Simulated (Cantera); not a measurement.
Cantera run:

```python
import numpy as np
import cantera as ct

gas_names = [...]  # 93 gases of nasa_gas.yaml made of C, H, N, Ti
cond_names = """
    C(gr) C6H6(L) C7H8(L) C8H18(L),n-octa Ti(a) Ti(b) Ti(L) TiC(s) TiC(L) TiN(s) TiN(L)
""".split()


# ... load() reads the species with a 1 bar reference pressure and builds the phases ...
atoms = {
    'Ti(NMe2)4': {'Ti': 1, 'C': 8, 'H': 24, 'N': 4},
    'NH3': {'N': 1, 'H': 3},
    'H2': {'H': 2},
}
top_T = {'C(gr)': 4500}  # K; cautious upper limits of use, not melting points


# ... equilibrate(T, P, feed) seeds the gas with the atoms and calls Mixture.equilibrate('TP', solver="vcs", rtol=1e-11, max_steps=5000) ...
results = []
feed = {'Ti(NMe2)4': 1, 'NH3': 41, 'H2': 140}  # mol
for P in [10, 46, 220, 1000, 4600, 22000, 100000]:
    for T in [1075, 1150, 1225, 1300, 1375, 1450, 1525, 1600, 1675, 1750, 1825, 1900, 1975, 2050]:
        mix = equilibrate(T, P, feed)
        results.append((T, P, feed, dict(zip(mix.species_names, mix.species_moles))))

for T, P, feed, n in results:
    print(f"{T:7g} {P:10.4g}  " + (" + ".join(c for c in cond_names if n.get(c, 0) > 1e-12) or "gas only"))
```

Result:

```
   1075         10  C(gr) + TiN(s)
   1150         10  C(gr) + TiN(s)
   1225         10  C(gr) + TiC(s)
   1300         10  C(gr) + TiC(s)
   1375         10  C(gr) + TiC(s)
   1450         10  C(gr) + TiC(s)
   1525         10  C(gr) + TiC(s)
   1600         10  C(gr) + TiC(s)
   1675         10  C(gr) + TiC(s)
   1750         10  C(gr) + TiC(s)
   1825         10  C(gr) + TiC(s)
   1900         10  C(gr) + TiC(s)
   1975         10  C(gr) + TiC(s)
   2050         10  C(gr) + TiC(s)
   1075         46  C(gr) + TiN(s)
   1150         46  C(gr) + TiN(s)
   1225         46  C(gr) + TiN(s)
   1300         46  C(gr) + TiC(s)
   1375         46  C(gr) + TiC(s)
   1450         46  C(gr) + TiC(s)
   1525         46  C(gr) + TiC(s)
   1600         46  C(gr) + TiC(s)
   1675         46  C(gr) + TiC(s)
   1750         46  C(gr) + TiC(s)
   1825         46  C(gr) + TiC(s)
   1900         46  C(gr) + TiC(s)
   1975         46  C(gr) + TiC(s)
   2050         46  C(gr) + TiC(s)
   1075        220  C(gr) + TiN(s)
   1150        220  C(gr) + TiN(s)
   1225        220  C(gr) + TiN(s)
   1300        220  C(gr) + TiN(s)
   1375        220  C(gr) + TiC(s)
   1450        220  C(gr) + TiC(s)
   1525        220  C(gr) + TiC(s)
   1600        220  C(gr) + TiC(s)
   1675        220  C(gr) + TiC(s)
   1750        220  C(gr) + TiC(s)
   1825        220  C(gr) + TiC(s)
   1900        220  C(gr) + TiC(s)
   1975        220  C(gr) + TiC(s)
   2050        220  C(gr) + TiC(s)
   1075       1000  C(gr) + TiN(s)
   1150       1000  C(gr) + TiN(s)
   1225       1000  C(gr) + TiN(s)
   1300       1000  C(gr) + TiN(s)
   1375       1000  C(gr) + TiN(s)
   1450       1000  C(gr) + TiC(s)
   1525       1000  C(gr) + TiC(s)
   1600       1000  C(gr) + TiC(s)
   1675       1000  C(gr) + TiC(s)
   1750       1000  C(gr) + TiC(s)
   1825       1000  C(gr) + TiC(s)
   1900       1000  C(gr) + TiC(s)
   1975       1000  C(gr) + TiC(s)
   2050       1000  C(gr) + TiC(s)
   1075       4600  C(gr) + TiN(s)
   1150       4600  C(gr) + TiN(s)
   1225       4600  C(gr) + TiN(s)
   1300       4600  C(gr) + TiN(s)
   1375       4600  C(gr) + TiN(s)
   1450       4600  C(gr) + TiN(s)
   1525       4600  C(gr) + TiC(s)
   1600       4600  C(gr) + TiC(s)
   1675       4600  C(gr) + TiC(s)
   1750       4600  C(gr) + TiC(s)
   1825       4600  C(gr) + TiC(s)
   1900       4600  C(gr) + TiC(s)
   1975       4600  C(gr) + TiC(s)
   2050       4600  C(gr) + TiC(s)
   1075    2.2e+04  C(gr) + TiN(s)
   1150    2.2e+04  C(gr) + TiN(s)
   1225    2.2e+04  C(gr) + TiN(s)
   1300    2.2e+04  C(gr) + TiN(s)
   1375    2.2e+04  C(gr) + TiN(s)
   1450    2.2e+04  C(gr) + TiN(s)
   1525    2.2e+04  C(gr) + TiN(s)
   1600    2.2e+04  C(gr) + TiC(s)
   1675    2.2e+04  C(gr) + TiC(s)
   1750    2.2e+04  C(gr) + TiC(s)
   1825    2.2e+04  C(gr) + TiC(s)
   1900    2.2e+04  C(gr) + TiC(s)
   1975    2.2e+04  C(gr) + TiC(s)
   2050    2.2e+04  C(gr) + TiC(s)
   1075      1e+05  C(gr) + TiN(s)
   1150      1e+05  C(gr) + TiN(s)
   1225      1e+05  C(gr) + TiN(s)
   1300      1e+05  C(gr) + TiN(s)
   1375      1e+05  C(gr) + TiN(s)
   1450      1e+05  C(gr) + TiN(s)
   1525      1e+05  C(gr) + TiN(s)
   1600      1e+05  C(gr) + TiN(s)
   1675      1e+05  C(gr) + TiC(s) + TiN(s)
   1750      1e+05  C(gr) + TiC(s)
   1825      1e+05  C(gr) + TiC(s)
   1900      1e+05  C(gr) + TiC(s)
   1975      1e+05  C(gr) + TiC(s)
   2050      1e+05  C(gr) + TiC(s)
```

Cantera equilibrium calculation (NASA polynomials, part measured and part estimated; ideal gas, pure solids and liquids). The feed counts by its element totals alone. Mutual solubility and eutectic melting of coexisting phases are not modelled. TiN, TiC: taken at fixed stoichiometry. Condensed phases not in the tables: solid solutions among these carbides, nitrides and lower oxides.
